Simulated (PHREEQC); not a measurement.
PHREEQC input (Pitzer model, pitzer.dat):

```
SOLUTION 1
  temp 25
  units mol/kgw
  pH 7 charge
  C(4) 0.51
  K 1.086
  S(6) 0.033
  Cl 0.4
  Na 0.4
END
```

Output (species under 1e-12 mol/kgw left out):

```
Initial solution 1.

-----------------------------Solution composition------------------------------

	Elements           Molality       Moles

	C(4)              5.100e-01   5.100e-01
	Cl                4.000e-01   4.000e-01
	K                 1.086e+00   1.086e+00
	Na                4.000e-01   4.000e-01
	S(6)              3.300e-02   3.300e-02

----------------------------Description of solution----------------------------

                                       pH  =  11.625      Charge balance
                                       pe  =   4.000
    Specific Conductance (µS/cm,  25°C)  = 91291
                        Density (g/cm³)  =   1.07376
                               Volume (L)  =   1.02417
                        Activity of water  =   0.965
                 Ionic strength (mol/kgw)  =   2.024e+00
                       Mass of water (kg)  =   1.000e+00
                 Total alkalinity (eq/kg)  =   1.020e+00
                       Total CO2 (mol/kg)  =   5.100e-01
                       Temperature (°C)  =  25.00
                  Electrical balance (eq)  =  -1.137e-08
 Percent error, 100*(Cat-|An|)/(Cat+|An|)  =  -0.00
                               Iterations  =  16
                         Gamma iterations  =   4
                      Osmotic coefficient  =   0.80536
                         Density of water  =   0.99704
                                  Total H  = 1.110231e+02
                                  Total O  = 5.717356e+01

----------------------------Distribution of species----------------------------

                                                    MacInnes  MacInnes
                                MacInnes       Log       Log       Log    mole V
   Species          Molality    Activity  Molality  Activity     Gamma  cm³/mol

   OH-             5.340e-03   4.118e-03    -2.272    -2.385    -0.113     -0.59
   H+              5.860e-12   2.372e-12   -11.232   -11.625    -0.393      0.00
   H2O             5.551e+01   9.653e-01     1.744    -0.015     0.000     18.07
C(4)          5.100e-01
   CO3-2           5.047e-01   5.317e-02    -0.297    -1.274    -0.977      2.64
   HCO3-           5.340e-03   2.755e-03    -2.272    -2.560    -0.287     29.40
   CO2             1.242e-08   1.486e-08    -7.906    -7.828     0.078     34.43
Cl            4.000e-01
   Cl-             4.000e-01   2.294e-01    -0.398    -0.639    -0.241     19.30
K             1.086e+00
   K+              1.086e+00   5.766e-01     0.036    -0.239    -0.275     10.35
Na            4.000e-01
   Na+             4.000e-01   1.929e-01    -0.398    -0.715    -0.317      0.15
S(6)          3.300e-02
   SO4-2           3.300e-02   1.990e-03    -1.481    -2.701    -1.220     21.33

------------------------------Saturation indices-------------------------------

  Phase               SI** log IAP   log K(298 K,   1 atm)

  Arcanite         -1.30     -3.18   -1.88  K2SO4
  Burkeite        -10.19    -10.97   -0.77  Na6CO3(SO4)2
  CO2(g)           -6.36     -7.83   -1.47  CO2
  Glaserite        -3.03     -6.83   -3.80  NaK3(SO4)2
  H2O(g)           -1.52     -0.02    1.50  H2O
  Halite           -2.94     -1.35    1.58  NaCl
  Kalicinite       -3.20    -13.14   -9.94  KHCO3
  Mirabilite       -3.04     -4.28   -1.24  Na2SO4:10H2O
  Misenite        -79.76    -90.57  -10.81  K8H6(SO4)7
  Nahcolite        -2.87    -13.61  -10.74  NaHCO3
  Natron           -2.03     -2.86   -0.82  Na2CO3:10H2O
  Sylvite          -1.78     -0.88    0.90  KCl
  Thenardite       -3.83     -4.13   -0.30  Na2SO4
  Trona            -4.96    -16.35  -11.38  Na3H(CO3)2:2H2O

**For a gas, SI = log10(fugacity). Fugacity = pressure * phi / 1 atm.
  For ideal gases, phi = 1.
```

No solid was allowed to form. Complexes and solids missing from the database can't appear. In brines, pH and single-ion activities rest on the MacInnes convention. Rows of some solids may be left out of the saturation table. The pe isn't typed and stays at its default of 4, so the indices of metals, sulfur and redox gases mean little.
